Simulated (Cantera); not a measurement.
Feed: 1 mol Al₂O₃, 0.58 mol MgCl₂, a varied amount of O₂, equilibrated at 2123.15 K and 2.80 bar.

Method: chemical equilibrium by Gibbs-energy minimisation in Cantera with the NASA 1993 tables (ideal gas, pure condensed phases). Candidate condensed phases: Al, AlCl₃, Al₂O₃, Mg, MgAl₂O₄, MgCl₂, MgO; 22 gas species. Mutual solubility and eutectic melting of coexisting phases are not modelled. Condensed phases not in the tables: alloys, solid solutions and most ternary compounds. Equilibrium is a limit: real reactors are often held back by kinetics, nucleation or transport.

x: gas mole fraction; n: condensed amount in mol.

| n(O₂) (mol) | x O₂ | x Cl | x MgCl₂ | x Cl₂ | x AlCl₃ | n Al₂O₃(s) | n MgAl₂O₄(s) |
|---|---|---|---|---|---|---|---|
| 0.81 | 0.453 | 0.254 | 0.144 | 0.136 | [?] | 0.613 | 0.382 |
| 1 | 0.513 | 0.238 | 0.119 | 0.120 | [?] | 0.602 | 0.393 |
| 1.2 | 0.562 | 0.223 | 0.0999 | 0.105 | [?] | 0.594 | 0.402 |
| 1.5 | 0.619 | 0.205 | 0.0799 | 0.0885 | [?] | 0.584 | 0.413 |
| 1.9 | 0.674 | 0.185 | 0.0624 | 0.0721 | [?] | 0.573 | 0.424 |
| 2.3 | 0.715 | 0.169 | 0.0506 | 0.0602 | [?] | 0.565 | 0.433 |
| 2.9 | 0.759 | 0.150 | 0.0388 | 0.0476 | [?] | 0.555 | 0.443 |
| 3.6 | 0.795 | 0.133 | 0.0300 | 0.0376 | [?] | 0.546 | 0.453 |
| 4.4 | 0.824 | 0.119 | 0.0234 | 0.0299 | [?] | 0.537 | 0.462 |
| 5.5 | 0.852 | 0.104 | 0.0176 | 0.0229 | [?] | 0.527 | 0.471 |

Q: Fill in the missing entries.

A: 
- 0.81, x AlCl₃: 0.00799
- 1, x AlCl₃: 0.00599
- 1.2, x AlCl₃: 0.00462
- 1.5, x AlCl₃: 0.00331
- 1.9, x AlCl₃: 0.00228
- 2.3, x AlCl₃: 0.00166
- 2.9, x AlCl₃: 0.00112
- 3.6, x AlCl₃: 0.000760
- 4.4, x AlCl₃: 0.000524
- 5.5, x AlCl₃: 0.000341
